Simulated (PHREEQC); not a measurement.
PHREEQC input (ion-association model, wateq4f.dat):

```
SOLUTION 1
  temp 25
  units mg/L
  pH 2.9
  pe 12.8
  Na 119
  K 0.612
  Ca 369
  Mg 62.7
  Cl 384
  S(6) 1250 as SO4
  Li 1.49
  Fe(3) 12.9
END
```

Output (species under 1e-10 mol/kgw left out):

```
Initial solution 1.

-----------------------------Solution composition------------------------------

	Elements           Molality       Moles

	Ca                9.227e-03   9.227e-03
	Cl                1.086e-02   1.086e-02
	Fe(3)             2.315e-04   2.315e-04
	K                 1.569e-05   1.569e-05
	Li                2.152e-04   2.152e-04
	Mg                2.585e-03   2.585e-03
	Na                5.188e-03   5.188e-03
	S(6)              1.304e-02   1.304e-02

----------------------------Description of solution----------------------------

                                       pH  =   2.900
                                       pe  =  12.800
                        Activity of water  =   0.999
                 Ionic strength (mol/kgw)  =   4.326e-02
                       Mass of water (kg)  =   1.000e+00
                 Total alkalinity (eq/kg)  =  -2.522e-03
                       Temperature (°C)  =  25.00
                  Electrical balance (eq)  =  -5.142e-03
 Percent error, 100*(Cat-|An|)/(Cat+|An|)  =  -9.79
                               Iterations  =   9
                                  Total H  = 1.110146e+02
                                  Total O  = 5.555842e+01

----------------------------Distribution of species----------------------------

                                               Log       Log       Log    mole V
   Species          Molality    Activity  Molality  Activity     Gamma  cm³/mol

   H+              1.464e-03   1.259e-03    -2.834    -2.900    -0.066      0.00
   H2O             5.551e+01   9.993e-01     1.744    -0.000     0.000     18.07
Ca            9.227e-03
   Ca+2            6.565e-03   3.222e-03    -2.183    -2.492    -0.309     (0)
   CaSO4           2.638e-03   2.665e-03    -2.579    -2.574     0.004     (0)
   CaHSO4+         2.369e-05   1.965e-05    -4.625    -4.707    -0.081     (0)
Cl            1.086e-02
   Cl-             1.085e-02   8.925e-03    -1.964    -2.049    -0.085     (0)
   FeCl+2          1.687e-06   8.145e-07    -5.773    -6.089    -0.316     (0)
   FeCl2+          3.915e-08   3.247e-08    -7.407    -7.489    -0.081     (0)
Fe(3)         2.315e-04
   FeSO4+          1.648e-04   1.374e-04    -3.783    -3.862    -0.079     (0)
   FeOH+2          3.208e-05   1.549e-05    -4.494    -4.810    -0.316     (0)
   Fe(SO4)2-       1.502e-05   1.246e-05    -4.823    -4.905    -0.081     (0)
   Fe+3            1.179e-05   3.022e-06    -4.929    -5.520    -0.591     (0)
   Fe(OH)2+        4.866e-06   4.071e-06    -5.313    -5.390    -0.077     (0)
   FeCl+2          1.687e-06   8.145e-07    -5.773    -6.089    -0.316     (0)
   FeHSO4+2        9.781e-07   4.630e-07    -6.010    -6.334    -0.325     (0)
   Fe2(OH)2+4      1.286e-07   6.456e-09    -6.891    -8.190    -1.299     (0)
   FeCl2+          3.915e-08   3.247e-08    -7.407    -7.489    -0.081     (0)
   Fe3(OH)4+5      5.883e-10   5.491e-12    -9.230   -11.260    -2.030     (0)
   Fe(OH)3         4.122e-10   4.163e-10    -9.385    -9.381     0.004     (0)
K             1.569e-05
   K+              1.525e-05   1.254e-05    -4.817    -4.902    -0.085     (0)
   KSO4-           4.366e-07   3.652e-07    -6.360    -6.437    -0.077     (0)
Li            2.152e-04
   Li+             2.113e-04   1.777e-04    -3.675    -3.750    -0.075     (0)
   LiSO4-          3.858e-06   3.216e-06    -5.414    -5.493    -0.079     (0)
Mg            2.585e-03
   Mg+2            1.744e-03   8.743e-04    -2.759    -3.058    -0.300     (0)
   MgSO4           8.412e-04   8.496e-04    -3.075    -3.071     0.004     (0)
Na            5.188e-03
   Na+             5.083e-03   4.227e-03    -2.294    -2.374    -0.080     (0)
   NaSO4-          1.050e-04   8.782e-05    -3.979    -4.056    -0.077     (0)
S(6)          1.304e-02
   SO4-2           8.621e-03   4.145e-03    -2.064    -2.382    -0.318     (0)
   CaSO4           2.638e-03   2.665e-03    -2.579    -2.574     0.004     (0)
   MgSO4           8.412e-04   8.496e-04    -3.075    -3.071     0.004     (0)
   HSO4-           6.116e-04   5.074e-04    -3.214    -3.295    -0.081     (0)
   FeSO4+          1.648e-04   1.374e-04    -3.783    -3.862    -0.079     (0)
   NaSO4-          1.050e-04   8.782e-05    -3.979    -4.056    -0.077     (0)
   CaHSO4+         2.369e-05   1.965e-05    -4.625    -4.707    -0.081     (0)
   Fe(SO4)2-       1.502e-05   1.246e-05    -4.823    -4.905    -0.081     (0)
   LiSO4-          3.858e-06   3.216e-06    -5.414    -5.493    -0.079     (0)
   FeHSO4+2        9.781e-07   4.630e-07    -6.010    -6.334    -0.325     (0)
   KSO4-           4.366e-07   3.652e-07    -6.360    -6.437    -0.077     (0)

------------------------------Saturation indices-------------------------------

  Phase               SI** log IAP   log K(298 K,   1 atm)

  Brucite         -14.10      2.74   16.84  Mg(OH)2
  Epsomite         -3.30     -5.44   -2.14  MgSO4:7H2O
  Fe(OH)2.7Cl.3     4.73      1.69   -3.04  Fe(OH)2.7Cl0.3
  Fe(OH)3(a)       -1.71      3.18    4.89  Fe(OH)3
  Goethite          4.18      3.18   -1.00  FeOOH
  Gypsum           -0.29     -4.87   -4.58  CaSO4:2H2O
  H2(g)           -31.40    -34.55   -3.15  H2
  H2O(g)           -1.51     -0.00    1.51  H2O
  Halite           -6.01     -4.42    1.58  NaCl
  Hematite         10.37      6.36   -4.01  Fe2O3
  Jarosite(ss)      1.48     -8.35   -9.83  (K0.77Na0.03H0.2)Fe3(SO4)2(OH)6
  Jarosite-K        0.38     -8.83   -9.21  KFe3(SO4)2(OH)6
  Jarosite-Na      -1.02     -6.30   -5.28  NaFe3(SO4)2(OH)6
  JarositeH        -1.44     -6.83   -5.39  (H3O)Fe3(SO4)2(OH)6
  Maghemite        -0.03      6.36    6.39  Fe2O3
  Mirabilite       -6.02     -7.13   -1.11  Na2SO4:10H2O
  O2(g)           -20.39    -23.28   -2.89  O2
  Portlandite     -19.49      3.31   22.80  Ca(OH)2
  Thenardite       -6.95     -7.13   -0.18  Na2SO4

**For a gas, SI = log10(fugacity). Fugacity = pressure * phi / 1 atm.
  For ideal gases, phi = 1.
```

This is a speciation only: nothing precipitates in the calculation. The solution is supersaturated, for example in Jarosite-K, Hematite (slow to form), so a real one may precipitate; this is no full list. Rows of some solids may be left out of the saturation table.
